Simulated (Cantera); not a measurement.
Source: NASA polynomial tables (part measured, part estimated), evaluated in Cantera. Values are per mole of reaction as written; species without (g) are pure solids or liquids, kept so even where they would boil at 1 bar.

**Question.** Between 525 and 725 K, where is each reaction favourable under standard conditions?
- 3 Sr + 2 O3(g) + 6 H(g) → 3 Sr(OH)2
- H2O(g) + Sr + O(g) → Sr(OH)2
- 2 OH(g) + SrO → Sr(OH)2 + O(g)

**Answer.** 
- 3 Sr + 2 O3(g) + 6 H(g) → 3 Sr(OH)2: ΔG° is -3949 kJ at 525 K and -3739 kJ at 725 K; it stays negative (K > 1). ΔH° is -4496 kJ and ΔS° -1045 J/K at 725 K.
- H2O(g) + Sr + O(g) → Sr(OH)2: ΔG° is -815 kJ at 525 K and -755 kJ at 725 K; it stays negative (K > 1). ΔH° is -969 kJ and ΔS° -295 J/K at 725 K.
- 2 OH(g) + SrO → Sr(OH)2 + O(g): ΔG° is -120 kJ at 525 K and -88 kJ at 725 K; it stays negative (K > 1). ΔH° is -200 kJ and ΔS° -155 J/K at 725 K.
